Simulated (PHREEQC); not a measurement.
Part of a PHREEQC output (ion-association model, wateq4f.dat) (species under 1e-09 mol/kgw left out):

```
Initial solution 1.

-----------------------------Solution composition------------------------------

	Elements           Molality       Moles

	B                 1.400e-04   1.400e-04
	K                 9.300e-03   9.300e-03
	Na                7.000e-05   7.000e-05
	P                 9.300e-03   9.300e-03

----------------------------Description of solution----------------------------

                                       pH  =   4.993      Charge balance
                                       pe  =   4.000
                        Activity of water  =   1.000
                 Ionic strength (mol/kgw)  =   9.481e-03
                       Mass of water (kg)  =   1.000e+00
                 Total alkalinity (eq/kg)  =   7.000e-05
                       Temperature (°C)  =  80.00
                  Electrical balance (eq)  =   7.982e-14
 Percent error, 100*(Cat-|An|)/(Cat+|An|)  =   0.00
                               Iterations  =   9
                                  Total H  = 1.110314e+02
                                  Total O  = 5.554384e+01

----------------------------Distribution of species----------------------------

                                               Log       Log       Log    mole V
   Species          Molality    Activity  Molality  Activity     Gamma  cm³/mol

   H+              1.121e-05   1.016e-05    -4.950    -4.993    -0.043      0.00
   OH-             2.698e-08   2.405e-08    -7.569    -7.619    -0.050     (0)
   H2O             5.551e+01   9.997e-01     1.744    -0.000     0.000     18.54
B             1.400e-04
   H3BO3           1.400e-04   1.403e-04    -3.854    -3.853     0.001     (0)
   H2BO3-          2.088e-08   1.855e-08    -7.680    -7.732    -0.051     (0)
K             9.300e-03
   K+              9.299e-03   8.293e-03    -2.032    -2.081    -0.050     (0)
   KHPO4-          1.177e-06   1.055e-06    -5.929    -5.977    -0.047     (0)
Na            7.000e-05
   Na+             6.999e-05   6.261e-05    -4.155    -4.203    -0.048     (0)
   NaHPO4-         8.884e-09   7.968e-09    -8.051    -8.099    -0.047     (0)
P             9.300e-03
   H2PO4-          9.176e-03   8.231e-03    -2.037    -2.085    -0.047     (0)
   HPO4-2          1.013e-04   6.528e-05    -3.994    -4.185    -0.191     (0)
   H3PO4           2.136e-05   2.141e-05    -4.670    -4.669     0.001     (0)
   KHPO4-          1.177e-06   1.055e-06    -5.929    -5.977    -0.047     (0)
   NaHPO4-         8.884e-09   7.968e-09    -8.051    -8.099    -0.047     (0)

------------------------------Saturation indices-------------------------------

  Phase               SI** log IAP   log K(353 K,   1 atm)

  H2(g)           -17.99    -21.34   -3.35  H2
  H2O(g)           -0.31     -0.00    0.31  H2O
  O2(g)           -31.61    -34.72   -3.11  O2

**For a gas, SI = log10(fugacity). Fugacity = pressure * phi / 1 atm.
  For ideal gases, phi = 1.
```

Problem. What share of the P does its main species hold, and what mean charge does dissolved P carry?

Solution. H2PO4- holds 99 % of the P; over all its species the charge per P is -1.01.

No solid was allowed to form. H3PO4, which wateq4f.dat lacks, is added to it with the constant of phreeqc.dat. Away from 25 °C the constants follow the database's enthalpies or fits; those with neither stay at their 25 °C values. Rows of some solids may be left out of the saturation table. The pe isn't typed and stays at its default of 4, so the indices of metals, sulfur and redox gases mean little. Solids whose constants lack an enthalpy keep their 25 °C log K in the table.
